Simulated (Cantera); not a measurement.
Cantera run:

```python
import numpy as np
import cantera as ct

gas_names = """
    C CF CF2 CF3 CF4 CH CHF3 CH2 CH2F2 CH3 CH3F CH4 C2 C2F2 C2F4 C2H C2HF C2H2,acetylene C2H2,vinylidene
    C2H3,vinyl C2H4 C2H5 C2H6 C3 C3H3,propargyl C3H4,allene C3H4,propyne C3H4,cyclo- C3H5,allyl
    C3H6,propylene C3H6,cyclo- C3H7,n-propyl C3H7,i-propyl C3H8 C4 C4H2 C4H4,1,3-cyclo- C4H6,butadiene
    C4H6,2-butyne C4H6,cyclo- C4H8,1-butene C4H8,cis2-buten C4H8,tr2-butene C4H8,isobutene C4H8,cyclo-
    C4H9,n-butyl C4H9,i-butyl C4H9,s-butyl C4H9,t-butyl C4H10,isobutane C4H10,n-butane C5 C5H6,1,3cyclo-
    C5H8,cyclo- C5H10,1-pentene C5H10,cyclo- C5H11,pentyl C5H11,t-pentyl C5H12,n-pentane C5H12,i-pentane
    CH3C(CH3)2CH3 C6H2 C6H5,phenyl C6H6 C6H10,cyclo- C6H12,1-hexene C6H12,cyclo- C6H13,n-hexyl
    C7H7,benzyl C7H8 C7H14,1-heptene C7H15,n-heptyl C7H16,n-heptane C8H8,styrene C8H10,ethylbenz
    C8H16,1-octene C8H17,n-octyl C8H18,isooctane C8H18,n-octane C9H19,n-nonyl C10H8,naphthale
    C10H21,n-decyl C12H9,o-bipheny C12H10,bipheny F F2 H HF H2 H2F2 H3F3 H4F4 H5F5 H6F6 H7F7 Si SiC SiC2
    SiC4H12 SiF SiF2 SiF3 SiF4 SiH SiHF3 SiH2 SiH2F2 SiH3 SiH3F SiH4 Si2 Si2C Si3
""".split()
cond_names = """
    C(gr) C6H6(L) C7H8(L) C8H18(L),n-octa Si(cr) Si(L) SiC(b)
""".split()


def load(file, names, dense=False):
    # The tables refer to 1 bar. Condensed volumes are neglected.
    table = {s.name: s for s in ct.Species.list_from_file(file)}
    out = []
    for n in names:
        d = dict(table[n].input_data)
        d["thermo"] = dict(d["thermo"], **{"reference-pressure": 1e5})
        if dense:
            d["equation-of-state"] = {"model": "constant-volume", "density": "1e6 g/cm^3"}
        out.append(ct.Species.from_dict(d))
    return out


gas = ct.Solution(thermo="ideal-gas", species=load("nasa_gas.yaml", gas_names))
cond = {s.name: ct.Solution(thermo="fixed-stoichiometry", species=[s], name=s.name)
        for s in load("nasa_condensed.yaml", cond_names, dense=True)}
atoms = {
    'C2F6': {'C': 2, 'F': 6},
    'Si': {'Si': 1},
    'H2': {'H': 2},
}
top_T = {'C(gr)': 4500, 'SiC(b)': 3050}  # K; cautious upper limits of use, not melting points


def equilibrate(T, P, feed):
    n = {}
    for name, mol in feed.items():
        for a, k in atoms[name].items():
            n[a] = n.get(a, 0.0) + k * mol
    gas.TPX = T, P, n
    mass = sum(n.values()) * gas.mean_molecular_weight
    gas.equilibrate("TP")
    valid = [c for c in cond.values() if c.min_temp <= T <= top_T.get(c.name, c.max_temp)]
    mix = ct.Mixture([(gas, mass / gas.mean_molecular_weight)] + [(c, 0.0) for c in valid])
    mix.T, mix.P = T, P
    mix.equilibrate("TP", solver="vcs", rtol=1e-11, max_steps=5000)
    return mix


results = []
T = 2898  # K
P = 100000  # Pa
for m in [0.015, 0.054, 0.093, 0.13, 0.17, 0.21, 0.25, 0.29, 0.33, 0.37]:
    feed = {'C2F6': 1, 'Si': m, 'H2': 1}  # mol
    mix = equilibrate(T, P, feed)
    results.append((T, P, feed, dict(zip(mix.species_names, mix.species_moles))))

top = {s: max(r[3][s] / sum(r[3][g] for g in gas_names) for r in results) for s in gas_names}
cols = sorted((s for s in top if top[s] > 1e-06), key=lambda s: -top[s])[:6]
seen = [c for c in cond_names if any(r[3].get(c, 0) > 1e-12 for r in results)]
print("log10 of partial pressures in bar; condensed amounts in mol")
print(f"{'n(Si)':>10s}" + "".join(f"{s[:9]:>10s}" for s in cols + seen))
for T, P, feed, n in results:
    ng = sum(n[g] for g in gas_names)
    print(f"{feed['Si']:10.4g}" + "".join(f"{np.log10(max(n[s] / ng * P / 1e5, 1e-99)):10.3f}" for s in cols)
          + "".join(f"{n.get(c, 0):10.4g}" for c in seen))
```

Output:

```
log10 of partial pressures in bar; condensed amounts in mol
     n(Si)        HF       CF2         F      SiF4       CF4        CF     C(gr)
     0.015    -0.326    -0.528    -0.767    -2.457    -1.553    -1.800     0.501
     0.054    -0.322    -0.541    -0.774    -1.897    -1.579    -1.806    0.5616
     0.093    -0.318    -0.554    -0.781    -1.657    -1.606    -1.813    0.6223
      0.13    -0.314    -0.568    -0.788    -1.508    -1.634    -1.820    0.6799
      0.17    -0.310    -0.584    -0.795    -1.387    -1.665    -1.828    0.7422
      0.21    -0.305    -0.600    -0.804    -1.291    -1.699    -1.836    0.8045
      0.25    -0.301    -0.618    -0.813    -1.211    -1.734    -1.845     0.867
      0.29    -0.296    -0.637    -0.822    -1.142    -1.772    -1.854    0.9295
      0.33    -0.292    -0.658    -0.832    -1.081    -1.813    -1.865     0.992
      0.37    -0.287    -0.680    -0.843    -1.027    -1.857    -1.876     1.055
```

Cantera equilibrium calculation (NASA polynomials, part measured and part estimated; ideal gas, pure solids and liquids). The feed counts by its element totals alone. The tables' values for SiF3, C2F4 are old estimates; treat these amounts as uncertain. Gases not in the tables: C2F6 and larger saturated fluorocarbons.
